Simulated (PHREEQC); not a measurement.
Part of a PHREEQC output (ion-association model, phreeqc.dat) (species under 1e-09 mol/kgw left out):

```
Initial solution 1.

-----------------------------Solution composition------------------------------

	Elements           Molality       Moles

	Ca                7.600e-05   7.600e-05
	Cl                1.700e-01   1.700e-01
	K                 1.700e-01   1.700e-01
	Na                5.400e-01   5.400e-01
	S(6)              2.701e-01   2.701e-01

----------------------------Description of solution----------------------------

                                       pH  =   7.242      Charge balance
                                       pe  =   4.000
    Specific Conductance (µS/cm,  25°C)  = 44613
                        Density (g/cm³)  =   1.03764
                               Volume (L)  =   1.01291
                        Activity of water  =   0.982
                 Ionic strength (mol/kgw)  =   7.796e-01
                       Mass of water (kg)  =   1.000e+00
                 Total alkalinity (eq/kg)  =   8.890e-17
                       Temperature (°C)  =  25.00
                  Electrical balance (eq)  =   8.882e-16
 Percent error, 100*(Cat-|An|)/(Cat+|An|)  =   0.00
                               Iterations  =   8
                                  Total H  = 1.110124e+02
                                  Total O  = 5.658652e+01

----------------------------Distribution of species----------------------------

                                               Log       Log       Log    mole V
   Species          Molality    Activity  Molality  Activity     Gamma  cm³/mol

   OH-             2.900e-07   1.734e-07    -6.538    -6.761    -0.223     -2.46
   H+              7.642e-08   5.734e-08    -7.117    -7.242    -0.125      0.00
   H2O             5.551e+01   9.822e-01     1.744    -0.008     0.000     18.07
Ca            7.600e-05
   CaSO4           3.927e-05   4.699e-05    -4.406    -4.328     0.078      7.50
   Ca+2            3.673e-05   9.089e-06    -4.435    -5.041    -0.607    -16.62
Cl            1.700e-01
   Cl-             1.700e-01   1.058e-01    -0.770    -0.976    -0.206     18.84
K             1.700e-01
   K+              1.431e-01   8.788e-02    -0.844    -1.056    -0.212      9.72
   KSO4-           2.689e-02   1.795e-02    -1.570    -1.746    -0.175     34.91
Na            5.400e-01
   Na+             4.666e-01   3.362e-01    -0.331    -0.473    -0.142     -0.44
   NaSO4-          7.338e-02   4.899e-02    -1.134    -1.310    -0.175     21.82
S(6)          2.701e-01
   SO4-2           1.698e-01   2.907e-02    -0.770    -1.537    -0.766     17.73
   NaSO4-          7.338e-02   4.899e-02    -1.134    -1.310    -0.175     21.82
   KSO4-           2.689e-02   1.795e-02    -1.570    -1.746    -0.175     34.91
   CaSO4           3.927e-05   4.699e-05    -4.406    -4.328     0.078      7.50
   HSO4-           2.136e-07   1.621e-07    -6.670    -6.790    -0.120     41.01

------------------------------Saturation indices-------------------------------

  Phase               SI** log IAP   log K(298 K,   1 atm)

  Gypsum           -2.01     -6.59   -4.58  CaSO4:2H2O
  H2(g)           -22.53    -25.63   -3.10  H2
  H2O(g)           -1.51     -0.01    1.50  H2O
  Halite           -3.02     -1.45    1.57  NaCl
  O2(g)           -38.24    -41.13   -2.89  O2
  Sylvite          -2.93     -2.03    0.90  KCl

**For a gas, SI = log10(fugacity). Fugacity = pressure * phi / 1 atm.
  For ideal gases, phi = 1.
```

Problem. What share of the K does its main species hold, and what mean charge does dissolved K carry?

Solution. K+ holds 84 % of the K; over all its species the charge per K is 0.68.

No solid was allowed to form. Caution: at this ionic strength the ion-association model is outside its range; a Pitzer model would be the better tool where its parameters exist. Rows of some solids may be left out of the saturation table. The pe isn't typed and stays at its default of 4, so the indices of metals, sulfur and redox gases mean little.
